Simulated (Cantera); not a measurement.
# Premixed flame

A freely propagating, adiabatic, planar premixed flame of C2H6 : O2 : N2 = 1 : 2.92 : 9.04 (molar parts), equivalence ratio 1.2, unburnt at 648 K and 10.0 bar; mixture-averaged transport, grid criteria slope 0.08 and curve 0.16, no radiation.

Detailed kinetics in Cantera: GRI-Mech 3.0 (53 species, 325 reactions). Burning velocities carry a grid error of a few per cent, more on coarse grids.

```json
[
 {"z (mm)": "-0.0999", "T (K)": "648", "u (m/s)": "1.26", "x C2H6": "0.0770", "x O2": "0.225", "x H2O": "8.29e-5", "x CH2": "<1e-8", "x CH3": "<1e-8", "x CH4": "1.83e-6"},
 {"z (mm)": "-0.0666", "T (K)": "650", "u (m/s)": "1.27", "x C2H6": "0.0768", "x O2": "0.224", "x H2O": "0.000632", "x CH2": "<1e-8", "x CH3": "<1e-8", "x CH4": "1.63e-5"},
 {"z (mm)": "-0.0499", "T (K)": "661", "u (m/s)": "1.29", "x C2H6": "0.0762", "x O2": "0.222", "x H2O": "0.00269", "x CH2": "<1e-8", "x CH3": "1.05e-8", "x CH4": "7.99e-5"},
 {"z (mm)": "-0.0333", "T (K)": "732", "u (m/s)": "1.45", "x C2H6": "0.0736", "x O2": "0.213", "x H2O": "0.0133", "x CH2": "<1e-8", "x CH3": "3.53e-7", "x CH4": "0.000473"},
 {"z (mm)": "-0.0166", "T (K)": "1163", "u (m/s)": "2.38", "x C2H6": "0.0508", "x O2": "0.166", "x H2O": "0.0618", "x CH2": "5.30e-8", "x CH3": "0.000206", "x CH4": "0.00278"},
 {"z (mm)": "-0.00832", "T (K)": "1619", "u (m/s)": "3.41", "x C2H6": "0.0201", "x O2": "0.113", "x H2O": "0.107", "x CH2": "8.84e-6", "x CH3": "0.00221", "x CH4": "0.00503"},
 {"z (mm)": "0", "T (K)": "2051", "u (m/s)": "4.42", "x C2H6": "0.00123", "x O2": "0.0591", "x H2O": "0.148", "x CH2": "0.000113", "x CH3": "0.00300", "x CH4": "0.00374"},
 {"z (mm)": "0.00832", "T (K)": "2277", "u (m/s)": "4.92", "x C2H6": "6.03e-6", "x O2": "0.0270", "x H2O": "0.168", "x CH2": "9.21e-5", "x CH3": "0.000757", "x CH4": "0.000781"},
 {"z (mm)": "0.0166", "T (K)": "2364", "u (m/s)": "5.09", "x C2H6": "1.92e-8", "x O2": "0.0137", "x H2O": "0.175", "x CH2": "1.79e-5", "x CH3": "0.000107", "x CH4": "8.82e-5"},
 {"z (mm)": "0.0333", "T (K)": "2440", "u (m/s)": "5.22", "x C2H6": "<1e-8", "x O2": "0.00627", "x H2O": "0.177", "x CH2": "2.28e-7", "x CH3": "1.37e-6", "x CH4": "9.74e-7"},
 {"z (mm)": "0.0666", "T (K)": "2511", "u (m/s)": "5.35", "x C2H6": "<1e-8", "x O2": "0.00338", "x H2O": "0.181", "x CH2": "<1e-8", "x CH3": "<1e-8", "x CH4": "<1e-8"},
 {"z (mm)": "0.133", "T (K)": "2568", "u (m/s)": "5.45", "x C2H6": "<1e-8", "x O2": "0.00177", "x H2O": "0.185", "x CH2": "<1e-8", "x CH3": "<1e-8", "x CH4": "<1e-8"},
 {"z (mm)": "0.266", "T (K)": "2600", "u (m/s)": "5.51", "x C2H6": "<1e-8", "x O2": "0.000958", "x H2O": "0.187", "x CH2": "<1e-8", "x CH3": "<1e-8", "x CH4": "<1e-8"}
]
```
x: mole fraction of selected species; z is measured from the peak of heat release.

| Item | Value |
|---|---|
| laminar burning velocity | 126 cm/s |
| thermal thickness | 0.0333 mm |
| peak x(CH2) | 0.000134 |
| peak x(CH3) | 0.00353 |
| peak x(CH4) | 0.00527 |
| grid points | 154 |
